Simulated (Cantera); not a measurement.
A Cantera script and what it prints.

```python
import numpy as np
import cantera as ct

gas_names = """
    CL CLO CL2 H HCL HOCL HO2 H2 H2O H2O2 O OH O2 O3 Si SiCL SiCL2 SiCL3 SiCL4 SiH SiHCL3 SiH2 SiH2CL2
    SiH3 SiH3CL SiH4 SiO SiO2 Si2 Si3
""".split()
cond_names = """
    H2O(s) H2O(L) Si(cr) Si(L) SiO2(Lqz) SiO2(hqz) SiO2(L)
""".split()


# ... load() reads the species with a 1 bar reference pressure and builds the phases ...
atoms = {
    'SiH2Cl2': {'Si': 1, 'H': 2, 'CL': 2},
    'O2': {'O': 2},
    'H2': {'H': 2},
}
top_T = {}  # K; cautious upper limits of use, not melting points


# ... equilibrate(T, P, feed) seeds the gas with the atoms and calls Mixture.equilibrate('TP', solver="vcs", rtol=1e-11, max_steps=5000) ...
results = []
P = 13  # Pa
for T in [1550, 1600, 1650, 1700, 1750, 1800, 1850, 1900, 1950, 2000, 2050]:
    for m in [0.65, 0.85, 1.1, 1.4, 1.9, 2.5, 3.2, 4.2, 5.5, 7.1, 9.3, 12]:
        feed = {'SiH2Cl2': 1, 'O2': m, 'H2': 0.62}  # mol
        mix = equilibrate(T, P, feed)
        results.append((T, P, feed, dict(zip(mix.species_names, mix.species_moles))))

for T, P, feed, n in results:
    print(f"{T:7g} {feed['O2']:10.4g}  " + (" + ".join(c for c in cond_names if n.get(c, 0) > 1e-12) or "gas only"))
```

Output:

```
   1550       0.65  SiO2(hqz)
   1550       0.85  SiO2(hqz)
   1550        1.1  SiO2(hqz)
   1550        1.4  SiO2(hqz)
   1550        1.9  SiO2(hqz)
   1550        2.5  SiO2(hqz)
   1550        3.2  SiO2(hqz)
   1550        4.2  SiO2(hqz)
   1550        5.5  SiO2(hqz)
   1550        7.1  SiO2(hqz)
   1550        9.3  SiO2(hqz)
   1550         12  SiO2(hqz)
   1600       0.65  SiO2(hqz)
   1600       0.85  SiO2(hqz)
   1600        1.1  SiO2(hqz)
   1600        1.4  SiO2(hqz)
   1600        1.9  SiO2(hqz)
   1600        2.5  SiO2(hqz)
   1600        3.2  SiO2(hqz)
   1600        4.2  SiO2(hqz)
   1600        5.5  SiO2(hqz)
   1600        7.1  SiO2(hqz)
   1600        9.3  SiO2(hqz)
   1600         12  SiO2(hqz)
   1650       0.65  SiO2(hqz)
   1650       0.85  SiO2(hqz)
   1650        1.1  SiO2(hqz)
   1650        1.4  SiO2(hqz)
   1650        1.9  SiO2(hqz)
   1650        2.5  SiO2(hqz)
   1650        3.2  SiO2(hqz)
   1650        4.2  SiO2(hqz)
   1650        5.5  SiO2(hqz)
   1650        7.1  SiO2(hqz)
   1650        9.3  SiO2(hqz)
   1650         12  SiO2(hqz)
   1700       0.65  SiO2(L)
   1700       0.85  SiO2(L)
   1700        1.1  SiO2(L)
   1700        1.4  SiO2(L)
   1700        1.9  SiO2(L)
   1700        2.5  SiO2(L)
   1700        3.2  SiO2(L)
   1700        4.2  SiO2(L)
   1700        5.5  SiO2(L)
   1700        7.1  SiO2(L)
   1700        9.3  SiO2(L)
   1700         12  SiO2(L)
   1750       0.65  SiO2(L)
   1750       0.85  SiO2(L)
   1750        1.1  SiO2(L)
   1750        1.4  SiO2(L)
   1750        1.9  SiO2(L)
   1750        2.5  SiO2(L)
   1750        3.2  SiO2(L)
   1750        4.2  SiO2(L)
   1750        5.5  SiO2(L)
   1750        7.1  SiO2(L)
   1750        9.3  SiO2(L)
   1750         12  SiO2(L)
   1800       0.65  SiO2(L)
   1800       0.85  SiO2(L)
   1800        1.1  SiO2(L)
   1800        1.4  SiO2(L)
   1800        1.9  SiO2(L)
   1800        2.5  SiO2(L)
   1800        3.2  SiO2(L)
   1800        4.2  SiO2(L)
   1800        5.5  SiO2(L)
   1800        7.1  SiO2(L)
   1800        9.3  SiO2(L)
   1800         12  SiO2(L)
   1850       0.65  SiO2(L)
   1850       0.85  SiO2(L)
   1850        1.1  SiO2(L)
   1850        1.4  SiO2(L)
   1850        1.9  SiO2(L)
   1850        2.5  SiO2(L)
   1850        3.2  SiO2(L)
   1850        4.2  SiO2(L)
   1850        5.5  SiO2(L)
   1850        7.1  SiO2(L)
   1850        9.3  SiO2(L)
   1850         12  SiO2(L)
   1900       0.65  SiO2(L)
   1900       0.85  SiO2(L)
   1900        1.1  SiO2(L)
   1900        1.4  SiO2(L)
   1900        1.9  SiO2(L)
   1900        2.5  SiO2(L)
   1900        3.2  SiO2(L)
   1900        4.2  SiO2(L)
   1900        5.5  SiO2(L)
   1900        7.1  SiO2(L)
   1900        9.3  SiO2(L)
   1900         12  SiO2(L)
   1950       0.65  gas only
   1950       0.85  SiO2(L)
   1950        1.1  SiO2(L)
   1950        1.4  SiO2(L)
   1950        1.9  SiO2(L)
   1950        2.5  SiO2(L)
   1950        3.2  SiO2(L)
   1950        4.2  SiO2(L)
   1950        5.5  SiO2(L)
   1950        7.1  SiO2(L)
   1950        9.3  SiO2(L)
   1950         12  SiO2(L)
   2000       0.65  gas only
   2000       0.85  SiO2(L)
   2000        1.1  SiO2(L)
   2000        1.4  SiO2(L)
   2000        1.9  SiO2(L)
   2000        2.5  SiO2(L)
   2000        3.2  SiO2(L)
   2000        4.2  SiO2(L)
   2000        5.5  SiO2(L)
   2000        7.1  SiO2(L)
   2000        9.3  SiO2(L)
   2000         12  SiO2(L)
   2050       0.65  gas only
   2050       0.85  gas only
   2050        1.1  gas only
   2050        1.4  SiO2(L)
   2050        1.9  SiO2(L)
   2050        2.5  SiO2(L)
   2050        3.2  SiO2(L)
   2050        4.2  SiO2(L)
   2050        5.5  SiO2(L)
   2050        7.1  SiO2(L)
   2050        9.3  SiO2(L)
   2050         12  SiO2(L)
```

These are equilibrium values from Cantera (NASA tables, ideal gas, pure condensed phases), not measurements of a reactor. The tables' values for SiCl3 are old estimates. The tables hold silica as quartz up to 1696 K and as liquid above; real silica turns to tridymite and cristobalite and melts near 1996 K.
